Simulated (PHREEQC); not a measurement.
MgCl2 is added in steps, without added water, to 1 kg of water holding 1 mmol/kgw CsOH, 1.3 mmol/kgw K2SiO3 and 0.12 mmol/kgw Na2CO3, at 25 °C. Oxygen alone is held at its pressure in air (log pO2 = -0.68). CO2 from the air is kept out. Solids allowed: Brucite, Magnesite, SiO2(a), Halite, Nahcolite, Natron. Others were left out.

Base run: PHREEQC, ion-association model, wateq4f.dat. Each further column changes one thing. The table gives pH.

| MgCl2 added (mol) | base | K2SiO3 from 0.0013 to 0.00143 mol/kgw | diluted 100-fold with water | temperature from 25 to 30 °C | no solid may form |
|---|---|---|---|---|---|
| 0 | 11.34 | 11.36 | 9.51 | 11.18 | 11.34 |
| 0.00026 | 11.23 | 11.26 | 9.47 | 11.07 | 11.32 |
| 0.00065 | 11.01 | 11.06 | 9.42 | 10.86 | 11.29 |
| 0.00104 | 10.67 | 10.74 | 9.38 | 10.52 | 11.26 |
| 0.0013 | 10.42 | 10.48 | 9.36 | 10.28 | 11.24 |
| 0.00156 | 10.25 | 10.29 | 9.34 | 10.10 | 11.23 |
| 0.00195 | 10.11 | 10.13 | 9.31 | 9.95 | 11.20 |
| 0.00234 | 10.01 | 10.03 | 9.29 | 9.86 | 11.18 |
| 0.0026 | 9.97 | 9.98 | 9.27 | 9.81 | 11.16 |

 In at least one series the solution becomes supersaturated in solids that the run did not let form, among them Brucite, Magnesite.
